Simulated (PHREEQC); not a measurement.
Model water analysis in mg/L, 14 °C, pH 6.09, pe 2.1: Na 0.0756; K 0.000665; Ca 1.41; Mg 1.42; Cl 0.694; S(6) as SO4 3.9; Alkalinity as HCO3 5.59; Mn(2) 0.129; Ba 0.00373.

Na is adjusted to close the charge balance.
Valence states are taken as typed.

Equilibrium calculation in PHREEQC: ion-association model, wateq4f.dat.

Each row changes one thing in this solution. No solid was allowed to form.

```tsv
case	CO2 (mol/kgw)	HCO3- (mol/kgw)	MgSO4 (mol/kgw)	CaSO4 (mol/kgw)	MgHCO3+ (mol/kgw)	CaHCO3+ (mol/kgw)	SI of Barite (BaSO4)	SI of Rhodochrosite (MnCO3)
as made	0.000197	9.23e-5	3.45e-7	2.13e-7	5.58e-8	3.07e-8	-1.88	-2.97
temperature from 14 to 80 °C at the same typed pH	0.000159	9.19e-5	1.42e-6	3.46e-7	9.12e-8	5.50e-8	-2.53	-2.47
all concentrations times 4 at the same typed pH	0.000766	0.000366	4.52e-6	2.79e-6	8.09e-7	4.44e-7	-0.77	-1.83
pH from 6.09 to 7.09 at the same alkalinity	1.95e-5	9.14e-5	3.45e-7	2.13e-7	5.52e-8	3.04e-8	-1.88	-1.98
```

Species that the database lacks are ignored. Away from 25 °C the constants follow the database's enthalpies or fits; those with neither stay at their 25 °C values.
